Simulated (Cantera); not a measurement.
Source: NASA polynomial tables (part measured, part estimated), evaluated in Cantera. Values are per mole of reaction as written; species without (g) are pure solids or liquids, kept so even where they would boil at 1 bar. ZrN: taken at fixed stoichiometry.

OH(g) + 2 ZrN ⇌ 2 Zr + N2O(g) + H(g), with ΔH° = 990.7 kJ and ΔS° = 150.9 J/K at 300 K.

**Question.** How far is the shortcut ΔG° ≈ ΔH°(300 K) − T·ΔS°(300 K) from the full temperature-dependent value at 1198, 1398, 1598, 1798, 1998, 2198, 2398, 2598, 2798 K?

**Answer.** 
| T (K) | shortcut (kJ) | full (kJ) | difference (kJ) | difference in log10 K | condensed phases |
|---|---|---|---|---|---|
| 1198 | 810.0 | 811.4 | -1.4 | 0.06 | ZrN(s), Zr(β) |
| 1398 | 779.8 | 780.4 | -0.6 | 0.02 | ZrN(s), Zr(β) |
| 1598 | 749.6 | 749.6 | 0.1 | 0.00 | ZrN(s), Zr(β) |
| 1798 | 719.5 | 718.9 | 0.6 | -0.02 | ZrN(s), Zr(β) |
| 1998 | 689.3 | 688.4 | 0.9 | -0.02 | ZrN(s), Zr(β) |
| 2198 | 659.1 | 656.5 | 2.6 | -0.06 | ZrN(s), Zr(l) |
| 2398 | 628.9 | 622.1 | 6.9 | -0.15 | ZrN(s), Zr(l) |
| 2598 | 598.8 | 587.5 | 11.2 | -0.23 | ZrN(s), Zr(l) |
| 2798 | 568.6 | 553.0 | 15.6 | -0.29 | ZrN(s), Zr(l) |
The shortcut ignores heat capacities and the phase changes listed.
